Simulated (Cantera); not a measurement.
Input: 1 mol Si, a varied amount of H₂O, 94 mol H₂, 0.92 mol CO₂, equilibrated at 10.0 Torr.

Cantera equilibrium calculation (NASA polynomials, part measured and part estimated; ideal gas, pure solids and liquids). Candidate condensed phases: C, C₆H₆, C₇H₈, C₈H₁₈, H₂O, Si, SiC, SiO₂; 123 gas species. Mutual solubility and eutectic melting of coexisting phases are not modelled. The tables hold silica as quartz up to 1696 K and as liquid above; real silica turns to tridymite and cristobalite and melts near 1996 K. Kinetics and transport are ignored.

Stable condensed phases, one row left out:

```
T in °C \ n(H₂O) in mol
         0.025 0.029 0.034 0.039 0.046 0.053 0.062 0.072 0.084 0.098  0.11
   1925      A     A     A     A     A     A     A     A     A     A     A
   1825      A     A     A     A     A     A     A     A     A     A     A
   1725      A     A     A     A     A     A     A     A     A     A     A
   1625      B     B     A     A     A     A     A     A     A     A     A
   1525      B     B     B     B     B     B     B     A     A     A     A
   1425      B     B     B     B     B     B     B     B     A     A     A
   1325      B     B     B     B     B     B     B     B     A     C     C
   1225      B     B     B     B     B     B     B     B     C     C     C
   1025      D     D     D     D     D     D     D     D     D     D     D
    925      E     E     E     E     E     E     E     E     E     E     E
    825      E     E     E     E     E     E     E     E     E     E     E
```

A: gas only; B: SiC; C: SiO₂; D: SiC + SiO₂; E: C + SiC + SiO₂.

Task: Give the row for 1125 °C.

Result: 0.025: SiC + SiO₂; 0.029: SiC + SiO₂; 0.034: SiC + SiO₂; 0.039: SiC + SiO₂; 0.046: SiC + SiO₂; 0.053: SiC + SiO₂; 0.062: SiC + SiO₂; 0.072: SiC + SiO₂; 0.084: SiC + SiO₂; 0.098: SiC + SiO₂; 0.11: SiC + SiO₂.
